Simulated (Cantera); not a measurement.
Predominance diagram of Al at 1327 °C against the partial pressures of O2 and N2 (log10, bar). Source: NASA polynomial tables (part measured, part estimated), evaluated in Cantera. Candidates: Al(l), AlN(s), Al2O3(s). Only these pure phases compete in this equilibrium. 

```
log p(N2) \ log p(O2)
        columns: -20, -19.1, -18.2, -17.3, -16.4, -15.5, -14.5, -13.6, -12.7, -11.8, -10.9, -10, -9.1, -8.2, -7.3, -6.4, -5.5, -4.5, -3.6, -2.7, -1.8, -0.9, 0
      0  A B B B B B B B B B B B B B B B B B B B B B B
   -1.2  A B B B B B B B B B B B B B B B B B B B B B B
   -2.4  B B B B B B B B B B B B B B B B B B B B B B B
   -3.6  B B B B B B B B B B B B B B B B B B B B B B B
   -4.8  B B B B B B B B B B B B B B B B B B B B B B B
     -6  B B B B B B B B B B B B B B B B B B B B B B B
   -7.2  B B B B B B B B B B B B B B B B B B B B B B B
   -8.4  B B B B B B B B B B B B B B B B B B B B B B B
   -9.6  B B B B B B B B B B B B B B B B B B B B B B B
  -10.8  B B B B B B B B B B B B B B B B B B B B B B B
    -12  B B B B B B B B B B B B B B B B B B B B B B B
```

A: AlN(s); B: Al2O3(s).
